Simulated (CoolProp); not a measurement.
R1234yf at 332.09 K and 8.86 MPa flows at 0.11 m/s in a round tube of 20 mm bore and 45 µm roughness, fully developed (64/Re and Nu = 3.66 if laminar; Colebrook and Gnielinski if turbulent). Each further row changes one setting.

Values from CoolProp's reference Helmholtz-energy equation of state, Lemmon 2022.

| case | Reynolds number | Darcy friction factor | pressure drop (Pa/m) | heat-transfer coefficient (W/(m² K)) | mass flow (kg/h) |
|---|---|---|---|---|---|
| as stated | 18400 | … | … | … | 129 |
| velocity 0.22 m/s | 36900 | 0.0279 | 34.9 | … | … |
| diameter 40 mm | 36900 | 0.0254 | 3.97 | 288 | … |

### Question
Some entries are withheld; supply them.

### Answer

- as stated, Darcy friction factor: 0.0306
- as stated, pressure drop (Pa/m): 9.57
- as stated, heat-transfer coefficient (W/(m² K)): 324
- velocity 0.22 m/s, heat-transfer coefficient (W/(m² K)): 621
- velocity 0.22 m/s, mass flow (kg/h): 257
- diameter 40 mm, mass flow (kg/h): 514

Viscosity comes from a separate model (Bell 2016), an estimate that may be off by 10 % or more. Thermal conductivity comes from a separate model (Perkins 2011).
